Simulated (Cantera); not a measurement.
An isothermal, constant-pressure homogeneous reactor starts with 0.870 % C2H6, 0.218 % O2, 98.9 % N2, equivalence ratio 14, at 1275 K and 14.0 bar.

Computed with Cantera and GRI-Mech 3.0 (53 species, 325 reactions). GRI-Mech 3.0 stops at C3 and has no aromatics, soot or wall deposition, so with more carbon than oxygen in the feed, carbon stays in small species such as C2H2 where larger ones or solid carbon would form. The pressure lies above the range GRI-Mech 3.0 was tuned for (to about 10 atm).

### Question
Predict: x(C2H6) at 300 s; x(H2) at 300 s; x(HCN) at 300 s; x(C2H2) at 300 s; x(C2H4) at 300 s.

### Answer
```
Quantity                                            Result
----------------  ----------------------------------------
x(C2H6) at 300 s   6.98e-6 (gas-phase equilibrium 2.33e-6)
x(H2) at 300 s      0.00688 (gas-phase equilibrium 0.0119)
x(HCN) at 300 s    2.40e-9 (gas-phase equilibrium 0.00697)
x(C2H2) at 300 s  0.00289 (gas-phase equilibrium 0.000325)
x(C2H4) at 300 s  0.00111 (gas-phase equilibrium 0.000215)
```
